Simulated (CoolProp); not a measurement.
A single-stage vapour-compression cycle with the fluid: evaporating at 263.15 K (dew point), condensing at 303.15 K (bubble point), superheat 10 K, subcooling 2 K, compressor efficiency 0.7, no pressure losses. The same conditions are run with several fluids, on thermodynamics alone (safety and materials aside).

The numbers come from the reference Helmholtz-energy equation of state of each fluid (R115: Lemmon 2016; R123: Younglove 1994; R124: de Vries 1995; R404A: Lemmon 2003; R11: Jacobsen 1992; R1234yf: Lemmon 2022) in CoolProp. Blends and air are pseudo-pure fits.

```csv
fluid,cooling COP,pressure ratio,discharge temperature (K),refrigerating effect (kJ/kg),volumetric capacity (kJ/m³)
R115,3.58,3.24,314.4,80.4,?
R123,4.08,5.41,?,154,?
R124,?,4.05,324.2,?,?
R404A,3.57,3.32,327.0,129,?
R11,4.13,4.91,344.0,166,261
R1234yf,?,3.53,319.8,128,1530
```

Q: Some entries are withheld; supply them.

A: 
- R115, volumetric capacity (kJ/m³): 1900
- R123, discharge temperature (K): 331.0
- R123, volumetric capacity (kJ/m³): 212
- R124, cooling COP: 3.93
- R124, refrigerating effect (kJ/kg): 130
- R124, volumetric capacity (kJ/m³): 895
- R404A, volumetric capacity (kJ/m³): 2670
- R1234yf, cooling COP: 3.77
